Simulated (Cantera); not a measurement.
# Carbothermic reduction: SiO₂ + C + N₂ + CH₄

Input: 1 mol SiO₂, 1.7 mol C, 0.24 mol N₂, 0.67 mol CH₄, held at 1775 K.

Cantera equilibrium calculation (NASA polynomials, part measured and part estimated; ideal gas, pure solids and liquids). Candidate condensed phases: C, C₆H₆, C₇H₈, C₈H₁₈, H₂O, Si, SiC, SiO₂, Si₂N₂O, Si₃N₄; 151 gas species. Mutual solubility and eutectic melting of coexisting phases are not modelled. The tables hold silica as quartz up to 1696 K and as liquid above; real silica turns to tridymite and cristobalite and melts near 1996 K. Equilibrium is a limit: real reactors are often held back by kinetics, nucleation or transport.

From 10.0 Pa to 3200 Pa the condensed part is SiC(s). At 22000 Pa the condensed part is SiC(s) + Si₂N₂O(s). At 150000 Pa the condensed part is C(graphite) + SiC(s) + Si₂N₂O(s). At 1000000 Pa the condensed part is C(graphite) + SiO₂(condensed) + Si₂N₂O(s). The main Si-bearing gas is SiO throughout. The share of Si in condensed phases is highest at 1000000 Pa (100.0 %) and lowest at 10.0 Pa (67.9 %).

| P (Pa) | x H₂ | x CO | x SiO | x N₂ | x H | n SiC(s) | n Si₂N₂O(s) | n C(graphite) | n SiO₂(condensed) |
|---|---|---|---|---|---|---|---|---|---|
| 10 | 0.361 | 0.467 | 0.0856 | 0.0662 | 0.0174 | 0.679 | 0 | 0 | 0 |
| 68 | 0.369 | 0.469 | 0.0875 | 0.0667 | 0.00675 | 0.684 | 0 | 0 | 0 |
| 460 | 0.372 | 0.470 | 0.0879 | 0.0669 | 0.00260 | 0.685 | 0 | 0 | 0 |
| 3200 | 0.374 | 0.470 | 0.0880 | 0.0669 | 0.000989 | 0.685 | 0 | 0 | 0 |
| 22000 | 0.412 | 0.544 | 0.0203 | 0.0226 | 0.000396 | 0.602 | 0.166 | 0 | 0 |
| 150000 | 0.423 | 0.564 | 0.00291 | 0.00911 | 0.000154 | 0.569 | 0.211 | 0.0187 | 0 |
| 1000000 | 0.690 | 0.269 | 0.000154 | 0.0350 | 7.60e-5 | 0 | 0.172 | 1.85 | 0.656 |
x: gas mole fraction; n: condensed amount in mol.
